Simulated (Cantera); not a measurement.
Feed: 1 mol CH₃OH, 1.1 mol NH₃, equilibrated at 1450 K and 1000 Pa.

Cantera equilibrium calculation (NASA polynomials, part measured and part estimated; ideal gas, pure solids and liquids). Candidate condensed phases: C, C₆H₆, C₇H₈, C₈H₁₈, H₂O; 136 gas species. Rates play no part.

Base state: H₂ 0.702, CO 0.192, N₂ 0.106, H 7.92e-5, HCN 2.61e-5, H₂O 2.58e-5 (mole fractions); condensed: gas only.

What changes in the equilibrium state with this change: CH₃OH replaced by C₂H₂?


```
species            before     after
----------------  -------  --------
H₂                  0.702     0.828
N₂                  0.106     0.172
HCN               2.61e-5  0.000277
CO                  0.192         0
H₂O               2.58e-5         0
CH₄               2.12e-6   2.26e-5
C(graphite), mol        0      2.00
```

What changes in the equilibrium state with this change: temperature from 1450 K to 2675 K?


```
species   before    after
-------  -------  -------
H₂         0.702    0.418
H        7.92e-5    0.334
CO         0.192    0.160
N₂         0.106   0.0881
H₂O      2.58e-5  1.40e-5
HCN      2.61e-5  1.58e-5
```

What changes in the equilibrium state with this change: temperature from 1450 K to 775 K?


```
species            before    after
----------------  -------  -------
H₂                  0.702    0.699
N₂                  0.106    0.114
CO                  0.192    0.113
H₂O               2.58e-5   0.0356
CO₂               2.97e-6   0.0291
H                 7.92e-5    <1e-9
CH₄               2.12e-6  0.00999
HCN               2.61e-5  1.38e-8
C(graphite), mol        0    0.265
```
